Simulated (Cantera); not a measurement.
Input: 1 mol CHF3, 0.52 mol F2, equilibrated at 1325 K and 750 Torr.

Method: chemical equilibrium by Gibbs-energy minimisation in Cantera with the NASA 1993 tables (ideal gas, pure condensed phases). Candidate condensed phases: C, C6H6, C7H8, C8H18; 95 gas species. Gases not in the tables: C2F6 and larger saturated fluorocarbons. Rates play no part.

Base state: HF 0.568, CF4 0.432, CHF3 1.04e-5 (mole fractions); condensed: C(graphite).

**Question.** What changes in the equilibrium state with this change: CHF3 replaced by CH3F?

**Answer.** 
```tsv
species	before	after
HF	0.568	0.810
H2	1.19e-8	0.190
CH4	<1e-9	0.000242
CF4	0.432	<1e-9
CHF3	1.04e-5	<1e-9
H2F2	5.51e-6	1.12e-5
C(graphite), mol	0.240	0.999
```
